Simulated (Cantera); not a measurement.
## Adiabatic ignition

An adiabatic, constant-pressure homogeneous reactor starts with CH3OH : O2 : N2 = 1 : 1.58 : 5.94 (molar parts), at 1200 K and 18800 Torr.

Detailed kinetics in Cantera: GRI-Mech 3.0 (53 species, 325 reactions). GRI-Mech 3.0 was tuned for natural gas; its chemistry of methanol as a main component is partial and can be far from experiment. The pressure lies above the range GRI-Mech 3.0 was tuned for (to about 10 atm).

```tsv
t (s)	T (K)	x CH3OH	x O2	x CH2O	x NO2	x H2O2	x CH3	x C2H2
2.00e-6	1200	0.117	0.185	1.11e-7	<1e-12	3.76e-12	1.37e-8	<1e-12
6.38e-6	1200	0.117	0.185	3.90e-7	<1e-12	1.42e-10	1.71e-8	<1e-12
2.04e-5	1200	0.117	0.185	1.31e-6	<1e-12	4.35e-9	1.71e-8	<1e-12
6.50e-5	1200	0.117	0.185	4.59e-6	<1e-12	9.18e-8	1.66e-8	<1e-12
0.000208	1200	0.117	0.185	2.68e-5	<1e-12	1.24e-6	1.54e-8	<1e-12
0.000662	1204	0.115	0.184	0.00157	<1e-12	0.000143	8.43e-9	<1e-12
0.00211	2753	<1e-12	0.0144	1.18e-9	7.46e-6	1.43e-6	<1e-12	<1e-12
0.00675	2752	<1e-12	0.0144	1.18e-9	7.48e-6	1.43e-6	<1e-12	<1e-12
0.0215	2752	<1e-12	0.0144	1.18e-9	7.48e-6	1.43e-6	<1e-12	<1e-12
0.0687	2752	<1e-12	0.0144	1.18e-9	7.48e-6	1.43e-6	<1e-12	<1e-12
0.219	2752	<1e-12	0.0144	1.18e-9	7.48e-6	1.43e-6	<1e-12	<1e-12
0.700	2752	<1e-12	0.0144	1.18e-9	7.48e-6	1.43e-6	<1e-12	<1e-12
```
x: mole fraction; the columns are a selection and need not sum to one.

| Item | Value |
|---|---|
| time of steepest temperature rise | 0.804 ms |
| temperature at 0.700 s | 2752 K |
| equilibrium temperature | 2752 K |
| x(CH3OH) at 0.700 s | <1e-12 (gas-phase equilibrium <1e-12) |
| x(O2) at 0.700 s | 0.0144 (gas-phase equilibrium 0.0144) |
| x(CH2O) at 0.700 s | 1.18e-9 (gas-phase equilibrium 1.18e-9) |
